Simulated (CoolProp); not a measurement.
The fluid at 381.08 K and 0.18 MPa is throttled through a valve to 0.0222 MPa with no heat exchange. The same conditions are run with several fluids, on thermodynamics alone (safety and materials aside).

Computed with CoolProp (reference Helmholtz-energy equation of state of each fluid (R404A: Lemmon 2003; R507A: Lemmon 2003; n-perfluorohexane: Gao 2022; acetone: Lemmon 2006; R134a: Tillner-Roth 1994)). Blends and air are pseudo-pure fits.

```json
[
 {"fluid": "R404A", "temperature change (K)": "-1.3", "final density (kg/m³)": "___"},
 {"fluid": "R507A", "temperature change (K)": "-1.2", "final density (kg/m³)": "0.696"},
 {"fluid": "n-perfluorohexane", "temperature change (K)": "___", "final density (kg/m³)": "___"},
 {"fluid": "acetone", "temperature change (K)": "___", "final density (kg/m³)": "0.416"},
 {"fluid": "R134a", "temperature change (K)": "-1.5", "final density (kg/m³)": "0.719"}
]
```

Fill in the missing entries.


- R404A, final density (kg/m³): 0.687
- n-perfluorohexane, temperature change (K): -2.1
- n-perfluorohexane, final density (kg/m³): 2.40
- acetone, temperature change (K): -6.2
